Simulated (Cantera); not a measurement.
Input (Python, Cantera) and output of one run.

```python
import numpy as np
import cantera as ct

gas_names = """
    OH NbO2 H2
""".split()
cond_names = """
    NbO(s) NbO(L)
""".split()


# ... load() reads the species with a 1 bar reference pressure and builds the phases ...
species = {s.name: s for s in load("nasa_gas.yaml", gas_names) + load("nasa_condensed.yaml", cond_names)}
# Each term lists the table entries of one substance; the one whose range holds T is used.
reactions = {
    '2 OH(g) + 2 NbO = 2 NbO2(g) + H2(g)':
        [(-2, ['OH']), (-2, ['NbO(s)', 'NbO(L)']), (2, ['NbO2']), (1, ['H2'])],
}


def pick(names, T):
    return next(species[n] for n in names if species[n].thermo.min_temp <= T <= species[n].thermo.max_temp)


results = []
for label, terms in reactions.items():
    print(label)
    print("     T/K   dH/kJ  dS/(J/K)   dG/kJ   log10 K")
    for T in [300, 1225, 1275, 1325, 1375, 1425]:
        used = [(nu, pick(names, T)) for nu, names in terms]
        dH = sum(nu * s.thermo.h(T) for nu, s in used) / 1e6
        dS = sum(nu * s.thermo.s(T) for nu, s in used) / 1e3
        dG = dH - T * dS / 1e3
        logK = -dG * 1e6 / (ct.gas_constant * T * np.log(10))
        results.append((label, T, dH, dS, dG, logK, [s.name for _, s in used]))
        print(f"{T:8g} {dH:8.1f} {dS:8.1f} {dG:8.1f} {logK:8.2f}")
```

It prints:

```
2 OH(g) + 2 NbO = 2 NbO2(g) + H2(g)
     T/K   dH/kJ  dS/(J/K)   dG/kJ   log10 K
     300    360.6    216.8    295.5   -51.46
    1225    340.2    185.9    112.5    -4.80
    1275    338.9    184.8    103.2    -4.23
    1325    337.5    183.8     94.0    -3.70
    1375    336.0    182.7     84.8    -3.22
    1425    334.5    181.6     75.7    -2.78
```

Cantera with NASA thermochemical tables; ideal gases at 1 bar, condensed phases pure. NbO: taken at fixed stoichiometry. Condensed species are held in their standard states even where they would react or evaporate.
